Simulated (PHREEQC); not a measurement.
0.38 mol of Pyrite (FeS2) reacts with 1 kg of water holding 0.00058 mol NaOH and 0.00037 mol H2SO4 at 25 °C by the database's rate law, with log area -0.2 (m² per mol), exponents 0.67, 0.5 (O2) and -0.11 (H+). Oxygen is held at 0.21 atm. CO2 from the air is kept out. Nothing may precipitate in this run.

All values are PHREEQC results (ion-association model, phreeqc.dat), not measurements.

```tsv
time (s)	pH	dissolved Fe (mol/kgw)	dissolved S (mol/kgw)
3120000	3.31	0.000191	0.000751
6250000	3.14	0.000368	0.00111
9380000	3.05	0.000540	0.00145
1.25e7	2.98	0.000708	0.00179
1.56e7	2.92	0.000874	0.00212
1.88e7	2.88	0.00104	0.00244
2.19e7	2.84	0.00120	0.00277
2.50e7	2.80	0.00136	0.00309
2.81e7	2.77	0.00152	0.00340
3.12e7	2.75	0.00167	0.00372
3.44e7	2.72	0.00183	0.00403
3.75e7	2.70	0.00199	0.00434
4.06e7	2.68	0.00214	0.00465
4.38e7	2.65	0.00229	0.00496
4.69e7	2.64	0.00245	0.00526
5.00e7	2.62	0.00260	0.00556
```

Along this series the solution becomes supersaturated in solids that the run did not let form, among them Goethite.
